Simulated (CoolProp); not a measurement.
CF3OCH3 (HFE-143m) at 298.15 K and 0.117 MPa is compressed adiabatically to 0.79 MPa with isentropic efficiency 0.8. Each further row changes one setting.

Values from CoolProp's reference Helmholtz-energy equation of state, Akasaka 2012.

```csv
case,work (kJ/kg),final temperature (K),final density (kg/m³)
as stated,?,368.5,?
efficiency 1,?,?,?
efficiency 0.65,?,?,?
```

Task: Fill in the missing entries.

Result: 
- as stated, work (kJ/kg): 61.0
- as stated, final density (kg/m³): 28.4
- efficiency 1, work (kJ/kg): 48.8
- efficiency 1, final temperature (K): 357.5
- efficiency 1, final density (kg/m³): 29.7
- efficiency 0.65, work (kJ/kg): 75.1
- efficiency 0.65, final temperature (K): 381.1
- efficiency 0.65, final density (kg/m³): 27.2
